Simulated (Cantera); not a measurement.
Mixture: C2H4 : O2 : N2 = 1 : 2.73 : 10.3 (molar parts), equivalence ratio 1.1, at 3.70 bar, adiabatic and at constant pressure. Ignition delay is the time to a rise of 400 K.

Computed with Cantera and GRI-Mech 3.0 (53 species, 325 reactions). GRI-Mech 3.0 was tuned for natural gas; its chemistry of ethylene as a main component is partial and can be far from experiment.

Problem. What does this change do: pressure from 3.70 bar to 1.40 bar?

Solution. 
| quantity | before | after |
|---|---|---|
| delay at 1148 K | 2.82 ms | 1.97 ms |
| delay at 1223 K | 0.387 ms | 0.284 ms |
| delay at 1298 K | 73.8 µs | 88.5 µs |
| delay at 1373 K | 26.0 µs | 46.6 µs |
| delay at 1448 K | 14.1 µs | 29.8 µs |
| delay at 1523 K | 9.22 µs | 21.1 µs |
| delay at 1598 K | 6.60 µs | 15.8 µs |
| apparent activation energy between 1448 and 1598 K | 98 kJ/mol | 82 kJ/mol |

Problem. What does this change do: C2H4 1 to 1.5 parts?

Solution. 
```
quantity                                               before       after
--------------------------------------------------  ---------  ----------
delay at 1148 K                                       2.82 ms     3.19 ms
delay at 1223 K                                      0.387 ms    0.415 ms
delay at 1298 K                                       73.8 µs     78.9 µs
delay at 1373 K                                       26.0 µs     25.4 µs
delay at 1448 K                                       14.1 µs     13.1 µs
delay at 1523 K                                       9.22 µs     8.36 µs
delay at 1598 K                                       6.60 µs     5.95 µs
apparent activation energy between 1448 and 1598 K  98 kJ/mol  100 kJ/mol
```
